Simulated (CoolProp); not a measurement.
A simple Rankine cycle with acetone: condensing at 296.15 K, boiler at 0.3 MPa, turbine inlet 404.9 K, turbine efficiency 0.75, pump efficiency 0.7, no recuperator. Each further row changes one setting.

Model: reference Helmholtz-energy equation of state, Lemmon 2006, in CoolProp. It is a short technical equation, of lower accuracy than the large ones.

| case | thermal efficiency (%) | net work (kJ/kg) | heat in (kJ/kg) | turbine exit temperature (K) | volume ratio over the turbine |
|---|---|---|---|---|---|
| as stated | 12.9 | 87.9 | 683 | 338.3 | 9.37 |
| turbine inlet 424.9 K | 13.0 | … | 718 | 358.4 | 9.37 |
| condensing temperature 288.15 K | … | 99.8 | 700 | … | … |
| boiler pressure 0.21 MPa | 11.2 | … | 688 | 349.0 | 6.64 |
| turbine efficiency 0.65 | 11.1 | … | 683 | 346.4 | 9.61 |

Q: What belongs in the gaps?

A: 
- turbine inlet 424.9 K, net work (kJ/kg): 93.4
- condensing temperature 288.15 K, thermal efficiency (%): 14.2
- condensing temperature 288.15 K, turbine exit temperature (K): 329.3
- condensing temperature 288.15 K, volume ratio over the turbine: 13.1
- boiler pressure 0.21 MPa, net work (kJ/kg): 76.9
- turbine efficiency 0.65, net work (kJ/kg): 76.1
